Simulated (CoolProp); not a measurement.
A single-stage vapour-compression cycle with the fluid: evaporating at 255.15 K (dew point), condensing at 275.15 K (bubble point), superheat 10 K, subcooling 0 K, compressor efficiency 0.8, no pressure losses. The same conditions are run with several fluids, on thermodynamics alone (safety and materials aside).

Computed with CoolProp (reference Helmholtz-energy equation of state of each fluid (R410A: Lemmon 2003; n-perfluorobutane: Gao 2022; carbonyl sulfide: Lemmon 2006; sulfur dioxide: Gao 2016; R245fa: Akasaka 2015; 1-butene: Lemmon 2005)). Blends and air are pseudo-pure fits.

```
fluid              cooling COP  pressure ratio  discharge temperature (K)  refrigerating effect (kJ/kg)  volumetric capacity (kJ/m³)
-----------------  -----------  --------------  -------------------------  ----------------------------  ---------------------------
R410A                     9.03            1.98                      301.1                           222                         3460
n-perfluorobutane         9.20            2.34                      277.9                             …                          500
carbonyl sulfide          9.21            1.89                      311.2                           268                            …
sulfur dioxide            9.21            2.41                      331.4                           376                          778
R245fa                    9.55            2.67                      291.2                           197                          265
1-butene                  9.52            2.21                          …                           374                            …
```

Q: Complete the blanks.

A: 
- n-perfluorobutane, refrigerating effect (kJ/kg): 88.9
- carbonyl sulfide, volumetric capacity (kJ/m³): 2840
- 1-butene, discharge temperature (K): 294.0
- 1-butene, volumetric capacity (kJ/m³): 613
